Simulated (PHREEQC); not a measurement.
Make-up at 25 °C: 25 mmol/kgw ZnSO4, 0.58 mmol/kgw CuCl2 and 17 mmol/kgw NaHCO3. Closed to the air; pH follows from the charge balance.

Computed with PHREEQC (ion-association model, wateq4f.dat).

Q: Give the saturation index SI = log(IAP/K) of Antlerite (Cu3(OH)4SO4), Chalcanthite (CuSO4:5H2O), Nahcolite (NaHCO3), Zincite(c) (ZnO), before anything precipitates. Which could form?

A: Antlerite +3.16; Chalcanthite -4.04; Nahcolite -3.54; Zincite(c) +0.08. Supersaturated: Antlerite, Zincite(c). (pH 6.78.)

The database's zinc carbonate complexes are estimates, stronger than later reviews accept.
